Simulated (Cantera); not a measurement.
Feed: 1 mol SiH₂Cl₂, a varied amount of C₂H₄, 75 mol H₂, equilibrated at 9.00 Torr.

Equilibrium computed with Cantera from the NASA thermochemical tables; the gas is ideal and each condensed phase is pure. Candidate condensed phases: C, C₆H₆, C₇H₈, C₈H₁₈, Si, SiC; 109 gas species. Mutual solubility and eutectic melting of coexisting phases are not modelled. The tables' values for SiCl₃ are old estimates. The numbers say what is thermodynamically allowed, not how fast it happens.

Stable condensed phases, one row left out:

```
T in K \ n(C₂H₄) in mol
         0.14 0.25 0.36 0.46 0.57 0.68 0.79  0.9    1  1.1  1.2  1.3
   2273     A    A    B    C    C    C    C    C    C    C    C    C
   2223     B    B    B    B    C    C    C    C    C    C    C    C
   2173     B    B    B    B    C    C    C    C    C    C    C    C
   2123     B    B    B    B    C    C    C    C    C    C    C    C
   2073     B    B    B    B    C    C    C    C    C    C    C    C
   1973     D    D    B    B    C    C    C    C    C    C    C    C
   1923     D    D    D    B    C    C    C    C    C    C    C    C
   1873     D    D    D    B    C    C    C    C    C    C    C    C
   1823     D    D    D    B    C    C    C    C    C    C    C    C
   1773     D    D    D    B    C    C    C    C    C    C    C    C
   1723     D    D    D    B    C    C    C    C    C    C    C    C
```

A: gas only; B: SiC; C: C + SiC; D: Si + SiC.

**Question.** Give the row for 2023 K.

**Answer.** 0.14: Si + SiC; 0.25: SiC; 0.36: SiC; 0.46: SiC; 0.57: C + SiC; 0.68: C + SiC; 0.79: C + SiC; 0.9: C + SiC; 1: C + SiC; 1.1: C + SiC; 1.2: C + SiC; 1.3: C + SiC.
